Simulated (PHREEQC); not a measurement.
PHREEQC input (ion-association model, phreeqc.dat):

```
SOLUTION 1
  temp 25
  pressure 300
  units mol/kgw
  pH 7 charge
  F 0.21
  K 0.21
END
```

Output (species under 1e-10 mol/kgw left out):

```
Initial solution 1.

-----------------------------Solution composition------------------------------

	Elements           Molality       Moles

	F                 2.100e-01   2.100e-01
	K                 2.100e-01   2.100e-01

----------------------------Description of solution----------------------------

                                       pH  =   8.115      Charge balance
                                       pe  =   4.000
    Specific Conductance (µS/cm,  25°C)  = 21307
                        Density (g/cm³)  =   1.02041
                               Volume (L)  =   0.99195
                        Activity of water  =   0.993
                 Ionic strength (mol/kgw)  =   2.100e-01
                       Mass of water (kg)  =   1.000e+00
                 Total alkalinity (eq/kg)  =  -1.387e-12
                       Temperature (°C)  =  25.00
                           Pressure (atm)  = 300.00
                  Electrical balance (eq)  =  -1.510e-10
 Percent error, 100*(Cat-|An|)/(Cat+|An|)  =  -0.00
                               Iterations  =   5
                                  Total H  = 1.110124e+02
                                  Total O  = 5.550622e+01

----------------------------Distribution of species----------------------------

                                               Log       Log       Log    mole V
   Species          Molality    Activity  Molality  Activity     Gamma  cm³/mol

   OH-             2.376e-06   1.679e-06    -5.624    -5.775    -0.151     -2.48
   H+              9.613e-09   7.673e-09    -8.017    -8.115    -0.098      0.00
   H2O             5.551e+01   9.929e-01     1.744    -0.003     0.000     17.83
F             2.100e-01
   F-              2.100e-01   1.484e-01    -0.678    -0.829    -0.151     -0.17
   HF              1.384e-06   1.452e-06    -5.859    -5.838     0.021     13.05
   HF2-            9.828e-07   7.347e-07    -6.008    -6.134    -0.126     22.54
K             2.100e-01
   K+              2.100e-01   1.494e-01    -0.678    -0.826    -0.148     10.24

------------------------------Saturation indices-------------------------------

  Phase               SI** log IAP   log K(298 K, 300 atm)

  H2(g)           -24.28    -27.53   -3.25  H2
  H2O(g)           -1.41     -0.00    1.41  H2O
  O2(g)           -34.54    -37.60   -3.05  O2

**For a gas, SI = log10(fugacity). Fugacity = pressure * phi / 1 atm.
  For ideal gases, phi = 1.
```

Precipitation was switched off in this run. Under pressure, the constants of complexes without a molar volume in the database are unreliable. Rows of some solids may be left out of the saturation table. The pe isn't typed and stays at its default of 4, so the indices of metals, sulfur and redox gases mean little. Solids without a molar volume get a wrong pressure term in the table.
